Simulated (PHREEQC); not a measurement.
Part of a PHREEQC output (ion-association model, phreeqc.dat) (species under 1e-09 mol/kgw left out):

```
Initial solution 1.

-----------------------------Solution composition------------------------------

	Elements           Molality       Moles

	Ca                1.800e-03   1.800e-03
	Cl                6.000e-04   6.000e-04
	Cu(2)             3.000e-04   3.000e-04
	S(6)              1.800e-03   1.800e-03

----------------------------Description of solution----------------------------

                                       pH  =   5.164      Charge balance
                                       pe  =   4.000
    Specific Conductance (µS/cm,  85°C)  = 1162
                        Density (g/cm³)  =   0.96888
                               Volume (L)  =   1.03241
                        Activity of water  =   1.000
                 Ionic strength (mol/kgw)  =   6.809e-03
                       Mass of water (kg)  =   1.000e+00
                 Total alkalinity (eq/kg)  =   1.779e-12
                       Temperature (°C)  =  85.00
                  Electrical balance (eq)  =   2.671e-12
 Percent error, 100*(Cat-|An|)/(Cat+|An|)  =   0.00
                               Iterations  =   7
                                  Total H  = 1.110125e+02
                                  Total O  = 5.551343e+01

----------------------------Distribution of species----------------------------

                                               Log       Log       Log    mole V
   Species          Molality    Activity  Molality  Activity     Gamma  cm³/mol

   H+              7.485e-06   6.856e-06    -5.126    -5.164    -0.038      0.00
   OH-             5.162e-08   4.671e-08    -7.287    -7.331    -0.043     -4.82
   H2O             5.551e+01   9.999e-01     1.744    -0.000     0.000     18.60
Ca            1.800e-03
   Ca+2            1.529e-03   1.043e-03    -2.816    -2.982    -0.166    -18.83
   CaSO4           2.707e-04   2.711e-04    -3.568    -3.567     0.001      8.71
   CaHSO4+         4.388e-08   3.975e-08    -7.358    -7.401    -0.043     (0)
Cl            6.000e-04
   Cl-             5.970e-04   5.405e-04    -3.224    -3.267    -0.043     17.19
   CuCl+           3.036e-06   2.750e-06    -5.518    -5.561    -0.043     -7.61
   CuCl2           1.368e-09   1.370e-09    -8.864    -8.863     0.001     68.41
Cu(2)         3.000e-04
   Cu+2            2.387e-04   1.638e-04    -3.622    -3.786    -0.163    -28.35
   CuSO4           4.739e-05   4.747e-05    -4.324    -4.324     0.001     17.11
   Cu2(OH)2+2      5.284e-06   3.560e-06    -5.277    -5.449    -0.172     (0)
   CuCl+           3.036e-06   2.750e-06    -5.518    -5.561    -0.043     -7.61
   CuOH+           2.638e-07   2.390e-07    -6.579    -6.622    -0.043     (0)
   Cu(OH)2         7.270e-08   7.281e-08    -7.138    -7.138     0.001     (0)
   CuCl2           1.368e-09   1.370e-09    -8.864    -8.863     0.001     68.41
S(6)          1.800e-03
   SO4-2           1.478e-03   1.005e-03    -2.830    -2.998    -0.168     14.86
   CaSO4           2.707e-04   2.711e-04    -3.568    -3.567     0.001      8.71
   CuSO4           4.739e-05   4.747e-05    -4.324    -4.324     0.001     17.11
   HSO4-           3.499e-06   3.170e-06    -5.456    -5.499    -0.043     41.26
   CaHSO4+         4.388e-08   3.975e-08    -7.358    -7.401    -0.043     (0)

------------------------------Saturation indices-------------------------------

  Phase               SI** log IAP   log K(358 K,   1 atm)

  Gypsum           -1.21     -5.98   -4.77  CaSO4:2H2O
  H2(g)           -18.57    -21.69   -3.12  H2
  H2O(g)           -0.25     -0.00    0.25  H2O
  O2(g)           -29.76    -32.87   -3.11  O2

**For a gas, SI = log10(fugacity). Fugacity = pressure * phi / 1 atm.
  For ideal gases, phi = 1.
```

Task: What share of the Ca does its main species hold, and what mean charge does dissolved Ca carry?

Result: Ca+2 holds 85 % of the Ca; over all its species the charge per Ca is 1.70.

This is a speciation only: nothing precipitates in the calculation. Species that the database lacks are ignored. At this temperature some constants are extrapolated from 25 °C, and those without enthalpy data are left unchanged. Rows of some solids may be left out of the saturation table. The pe isn't typed and stays at its default of 4, so the indices of metals, sulfur and redox gases mean little. Solids whose constants lack an enthalpy keep their 25 °C log K in the table.
